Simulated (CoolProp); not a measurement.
A single-stage vapour-compression cycle with the fluid: evaporating at 197.15 K (dew point), condensing at 247.15 K (bubble point), superheat 10 K, subcooling 2 K, compressor efficiency 0.65, no pressure losses. The same conditions are run with several fluids, on thermodynamics alone (safety and materials aside).

The numbers come from the reference Helmholtz-energy equation of state of each fluid (fluoroethane (R161): Wu 2012; C3F8 (R218): Lemmon 2006; CHF3 (R23): Penoncello 2003; R143a: Lemmon and Jacobsen 2000; CH2F2 (R32): Tillner-Roth 1997; CH3F (R41): Lemmon 2006) in CoolProp.

```tsv
fluid	cooling COP	pressure ratio	discharge temperature (K)	refrigerating effect (kJ/kg)	volumetric capacity (kJ/m³)
fluoroethane (R161)	2.09	14.5	360.7	380	123
C3F8 (R218)	1.98	14.4	268.5	(withheld)	97.7
CHF3 (R23)	1.94	8.12	344.0	(withheld)	(withheld)
R143a	2.09	12.3	(withheld)	190	(withheld)
CH2F2 (R32)	1.98	13.1	410.1	338	(withheld)
CH3F (R41)	1.95	8.15	390.4	393	928
```

**Question.** Fill in the missing entries.

**Answer.** 
- C3F8 (R218), refrigerating effect (kJ/kg): 79.2
- CHF3 (R23), refrigerating effect (kJ/kg): 178
- CHF3 (R23), volumetric capacity (kJ/m³): 1070
- R143a, discharge temperature (K): 316.6
- R143a, volumetric capacity (kJ/m³): 193
- CH2F2 (R32), volumetric capacity (kJ/m³): 254
